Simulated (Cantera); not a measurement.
Standard-state values (1 bar) from the NASA 1993 polynomials, evaluated with Cantera. Values are per mole of reaction as written; species without (g) are pure solids or liquids, kept so even where they would boil at 1 bar.

6 OH(g) + 2 CrN → Cr2O3 + 2 NH3(g) + 3 O(g)

```
T (K)  ΔH° (kJ)  ΔS° (J/K)  ΔG° (kJ)  log10 K
-----  --------  ---------  --------  -------
825         ___        ___       ___      ___
925      -484.1     -238.2    -263.8    14.89
1025        ___        ___       ___      ___
1125        ___        ___       ___      ___
1225        ___        ___       ___      ___
```

Q: Some entries are withheld; supply them.

A: 
- 825, ΔH° (kJ): -485.0
- 825, ΔS° (J/K): -239.2
- 825, ΔG° (kJ): -287.6
- 825, log10 K: 18.21
- 1025, ΔH° (kJ): -483.0
- 1025, ΔS° (J/K): -237.1
- 1025, ΔG° (kJ): -240.0
- 1025, log10 K: 12.23
- 1125, ΔH° (kJ): -481.7
- 1125, ΔS° (J/K): -235.8
- 1125, ΔG° (kJ): -216.3
- 1125, log10 K: 10.05
- 1225, ΔH° (kJ): -480.3
- 1225, ΔS° (J/K): -234.7
- 1225, ΔG° (kJ): -192.8
- 1225, log10 K: 8.22
